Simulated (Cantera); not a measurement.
Input (Python, Cantera) and output of one run.

```python
import numpy as np
import cantera as ct

gas_names = """
    C CCL CCL2 CCL3 CCL4 CH CHCL CHCL3 CH2 CH2CL2 CH3 CH3CL CH4 C2 C2CL2 C2CL4 C2CL6 C2H C2HCL
    C2H2,acetylene C2H2,vinylidene C2H3,vinyl C2H4 C2H5 C2H6 C3 C3H3,propargyl C3H4,allene C3H4,propyne
    C3H4,cyclo- C3H5,allyl C3H6,propylene C3H6,cyclo- C3H7,n-propyl C3H7,i-propyl C3H8 C4 C4H2
    C4H4,1,3-cyclo- C4H6,butadiene C4H6,2-butyne C4H6,cyclo- C4H8,1-butene C4H8,cis2-buten
    C4H8,tr2-butene C4H8,isobutene C4H8,cyclo- C4H9,n-butyl C4H9,i-butyl C4H9,s-butyl C4H9,t-butyl
    C4H10,isobutane C4H10,n-butane C5 C5H6,1,3cyclo- C5H8,cyclo- C5H10,1-pentene C5H10,cyclo-
    C5H11,pentyl C5H11,t-pentyl C5H12,n-pentane C5H12,i-pentane CH3C(CH3)2CH3 C6H2 C6H5,phenyl C6H6
    C6H10,cyclo- C6H12,1-hexene C6H12,cyclo- C6H13,n-hexyl C7H7,benzyl C7H8 C7H14,1-heptene
    C7H15,n-heptyl C7H16,n-heptane C8H8,styrene C8H10,ethylbenz C8H16,1-octene C8H17,n-octyl
    C8H18,isooctane C8H18,n-octane C9H19,n-nonyl C10H8,naphthale C10H21,n-decyl C12H9,o-bipheny
    C12H10,bipheny CL CL2 H HCL H2 Si SiC SiC2 SiC4H12 SiCL SiCL2 SiCL3 SiCL4 SiH SiHCL3 SiH2 SiH2CL2
    SiH3 SiH3CL SiH4 Si2 Si2C Si3
""".split()
cond_names = """
    C(gr) C6H6(L) C7H8(L) C8H18(L),n-octa Si(cr) Si(L) SiC(b)
""".split()


def load(file, names, dense=False):
    # The tables refer to 1 bar. Condensed volumes are neglected.
    table = {s.name: s for s in ct.Species.list_from_file(file)}
    out = []
    for n in names:
        d = dict(table[n].input_data)
        d["thermo"] = dict(d["thermo"], **{"reference-pressure": 1e5})
        if dense:
            d["equation-of-state"] = {"model": "constant-volume", "density": "1e6 g/cm^3"}
        out.append(ct.Species.from_dict(d))
    return out


gas = ct.Solution(thermo="ideal-gas", species=load("nasa_gas.yaml", gas_names))
cond = {s.name: ct.Solution(thermo="fixed-stoichiometry", species=[s], name=s.name)
        for s in load("nasa_condensed.yaml", cond_names, dense=True)}
atoms = {
    'CH3SiCl3': {'C': 1, 'H': 3, 'Si': 1, 'CL': 3},
    'C3H8': {'C': 3, 'H': 8},
    'H2': {'H': 2},
}
top_T = {'C(gr)': 4500, 'SiC(b)': 3050}  # K; cautious upper limits of use, not melting points


def equilibrate(T, P, feed):
    n = {}
    for name, mol in feed.items():
        for a, k in atoms[name].items():
            n[a] = n.get(a, 0.0) + k * mol
    gas.TPX = T, P, n
    mass = sum(n.values()) * gas.mean_molecular_weight
    gas.equilibrate("TP")
    valid = [c for c in cond.values() if c.min_temp <= T <= top_T.get(c.name, c.max_temp)]
    mix = ct.Mixture([(gas, mass / gas.mean_molecular_weight)] + [(c, 0.0) for c in valid])
    mix.T, mix.P = T, P
    mix.equilibrate("TP", solver="vcs", rtol=1e-11, max_steps=5000)
    return mix


results = []
P = 610  # Pa
for T in [1200, 1300, 1400, 1500, 1600, 1700, 1800, 1900, 2000, 2100, 2200, 2300, 2400, 2500]:
    for m in [63, 73, 85, 99, 110, 130, 160, 180, 210, 250, 290]:
        feed = {'CH3SiCl3': 1, 'C3H8': 0.2, 'H2': m}  # mol
        mix = equilibrate(T, P, feed)
        results.append((T, P, feed, dict(zip(mix.species_names, mix.species_moles))))

for T, P, feed, n in results:
    print(f"{T:7g} {feed['H2']:10.4g}  " + (" + ".join(c for c in cond_names if n.get(c, 0) > 1e-12) or "gas only"))
```

Result:

```
   1200         63  C(gr) + SiC(b)
   1200         73  C(gr) + SiC(b)
   1200         85  C(gr) + SiC(b)
   1200         99  C(gr) + SiC(b)
   1200        110  C(gr) + SiC(b)
   1200        130  C(gr) + SiC(b)
   1200        160  C(gr) + SiC(b)
   1200        180  C(gr) + SiC(b)
   1200        210  C(gr) + SiC(b)
   1200        250  C(gr) + SiC(b)
   1200        290  C(gr) + SiC(b)
   1300         63  C(gr) + SiC(b)
   1300         73  C(gr) + SiC(b)
   1300         85  C(gr) + SiC(b)
   1300         99  C(gr) + SiC(b)
   1300        110  C(gr) + SiC(b)
   1300        130  C(gr) + SiC(b)
   1300        160  C(gr) + SiC(b)
   1300        180  C(gr) + SiC(b)
   1300        210  C(gr) + SiC(b)
   1300        250  C(gr) + SiC(b)
   1300        290  C(gr) + SiC(b)
   1400         63  C(gr) + SiC(b)
   1400         73  C(gr) + SiC(b)
   1400         85  C(gr) + SiC(b)
   1400         99  C(gr) + SiC(b)
   1400        110  C(gr) + SiC(b)
   1400        130  C(gr) + SiC(b)
   1400        160  C(gr) + SiC(b)
   1400        180  C(gr) + SiC(b)
   1400        210  C(gr) + SiC(b)
   1400        250  C(gr) + SiC(b)
   1400        290  C(gr) + SiC(b)
   1500         63  C(gr) + SiC(b)
   1500         73  C(gr) + SiC(b)
   1500         85  C(gr) + SiC(b)
   1500         99  C(gr) + SiC(b)
   1500        110  C(gr) + SiC(b)
   1500        130  C(gr) + SiC(b)
   1500        160  C(gr) + SiC(b)
   1500        180  C(gr) + SiC(b)
   1500        210  C(gr) + SiC(b)
   1500        250  C(gr) + SiC(b)
   1500        290  C(gr) + SiC(b)
   1600         63  C(gr) + SiC(b)
   1600         73  C(gr) + SiC(b)
   1600         85  C(gr) + SiC(b)
   1600         99  C(gr) + SiC(b)
   1600        110  C(gr) + SiC(b)
   1600        130  C(gr) + SiC(b)
   1600        160  C(gr) + SiC(b)
   1600        180  C(gr) + SiC(b)
   1600        210  C(gr) + SiC(b)
   1600        250  C(gr) + SiC(b)
   1600        290  C(gr) + SiC(b)
   1700         63  C(gr) + SiC(b)
   1700         73  C(gr) + SiC(b)
   1700         85  C(gr) + SiC(b)
   1700         99  C(gr) + SiC(b)
   1700        110  C(gr) + SiC(b)
   1700        130  C(gr) + SiC(b)
   1700        160  C(gr) + SiC(b)
   1700        180  C(gr) + SiC(b)
   1700        210  C(gr) + SiC(b)
   1700        250  C(gr) + SiC(b)
   1700        290  C(gr) + SiC(b)
   1800         63  C(gr) + SiC(b)
   1800         73  C(gr) + SiC(b)
   1800         85  C(gr) + SiC(b)
   1800         99  C(gr) + SiC(b)
   1800        110  C(gr) + SiC(b)
   1800        130  C(gr) + SiC(b)
   1800        160  C(gr) + SiC(b)
   1800        180  C(gr) + SiC(b)
   1800        210  C(gr) + SiC(b)
   1800        250  C(gr) + SiC(b)
   1800        290  C(gr) + SiC(b)
   1900         63  C(gr) + SiC(b)
   1900         73  C(gr) + SiC(b)
   1900         85  C(gr) + SiC(b)
   1900         99  C(gr) + SiC(b)
   1900        110  C(gr) + SiC(b)
   1900        130  C(gr) + SiC(b)
   1900        160  C(gr) + SiC(b)
   1900        180  C(gr) + SiC(b)
   1900        210  C(gr) + SiC(b)
   1900        250  C(gr) + SiC(b)
   1900        290  C(gr) + SiC(b)
   2000         63  C(gr) + SiC(b)
   2000         73  C(gr) + SiC(b)
   2000         85  C(gr) + SiC(b)
   2000         99  C(gr) + SiC(b)
   2000        110  C(gr) + SiC(b)
   2000        130  C(gr) + SiC(b)
   2000        160  C(gr) + SiC(b)
   2000        180  C(gr) + SiC(b)
   2000        210  C(gr) + SiC(b)
   2000        250  C(gr) + SiC(b)
   2000        290  C(gr) + SiC(b)
   2100         63  C(gr) + SiC(b)
   2100         73  C(gr) + SiC(b)
   2100         85  C(gr) + SiC(b)
   2100         99  C(gr) + SiC(b)
   2100        110  C(gr) + SiC(b)
   2100        130  C(gr) + SiC(b)
   2100        160  C(gr) + SiC(b)
   2100        180  C(gr) + SiC(b)
   2100        210  C(gr) + SiC(b)
   2100        250  C(gr) + SiC(b)
   2100        290  C(gr) + SiC(b)
   2200         63  C(gr) + SiC(b)
   2200         73  C(gr) + SiC(b)
   2200         85  C(gr) + SiC(b)
   2200         99  C(gr) + SiC(b)
   2200        110  C(gr)
   2200        130  C(gr)
   2200        160  C(gr)
   2200        180  C(gr)
   2200        210  C(gr)
   2200        250  C(gr)
   2200        290  gas only
   2300         63  C(gr)
   2300         73  C(gr)
   2300         85  C(gr)
   2300         99  C(gr)
   2300        110  C(gr)
   2300        130  C(gr)
   2300        160  C(gr)
   2300        180  gas only
   2300        210  gas only
   2300        250  gas only
   2300        290  gas only
   2400         63  C(gr)
   2400         73  C(gr)
   2400         85  C(gr)
   2400         99  C(gr)
   2400        110  gas only
   2400        130  gas only
   2400        160  gas only
   2400        180  gas only
   2400        210  gas only
   2400        250  gas only
   2400        290  gas only
   2500         63  gas only
   2500         73  gas only
   2500         85  gas only
   2500         99  gas only
   2500        110  gas only
   2500        130  gas only
   2500        160  gas only
   2500        180  gas only
   2500        210  gas only
   2500        250  gas only
   2500        290  gas only
```

Method: chemical equilibrium by Gibbs-energy minimisation in Cantera with the NASA 1993 tables (ideal gas, pure condensed phases). The feed counts by its element totals alone. The tables' values for SiCl3 are old estimates.
